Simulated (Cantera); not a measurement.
An isothermal, constant-pressure homogeneous reactor starts with 0.209 % CH₄, 99.5 % H₂, 0.259 % O₂, at 2398 K and 0.0267 bar.

Cantera simulation using GRI-Mech 3.0 (53 species, 325 reactions); the numbers are that mechanism's predictions, not measurements. Radical loss at walls, strong at low pressure, is not modelled.

x: mole fraction; the columns are a selection and need not sum to one.

| t (s) | x CH₄ | x H₂ | x O₂ | x H₂O₂ | x CH₂CO | x CO | x HO₂ |
|---|---|---|---|---|---|---|---|
| 0.000100 | 0.00206 | 0.995 | 0.00253 | 1.69e-7 | <1e-12 | 9.40e-9 | 5.25e-6 |
| 0.000376 | 0.00199 | 0.992 | 0.00203 | 9.64e-8 | 6.01e-11 | 7.08e-7 | 2.94e-6 |
| 0.00141 | … | 0.984 | … | … | 6.08e-10 | … | … |
| 0.00532 | 0.00129 | 0.975 | 4.34e-10 | <1e-12 | 7.15e-9 | 3.21e-5 | <1e-12 |
| 0.0200 | 0.000289 | 0.961 | 1.37e-9 | <1e-12 | 3.55e-8 | 0.000248 | 1.08e-12 |
| 0.0752 | 4.98e-5 | 0.945 | 2.32e-9 | <1e-12 | 2.21e-8 | 0.00101 | 1.24e-12 |
| 0.283 | 7.83e-7 | 0.918 | 3.32e-9 | <1e-12 | 2.17e-10 | 0.00199 | 1.15e-12 |
| 1.06 | 1.87e-12 | 0.903 | 4.85e-9 | <1e-12 | <1e-12 | 0.00199 | 1.40e-12 |
| 4.00 | 1.86e-12 | 0.903 | 4.88e-9 | <1e-12 | <1e-12 | 0.00199 | 1.40e-12 |

**Question.** What belongs in the gaps?

**Answer.** 
- 0.00141, x CH₄: 0.00175
- 0.00141, x O₂: 5.25e-5
- 0.00141, x H₂O₂: 1.28e-9
- 0.00141, x CO: 8.06e-6
- 0.00141, x HO₂: 3.66e-8
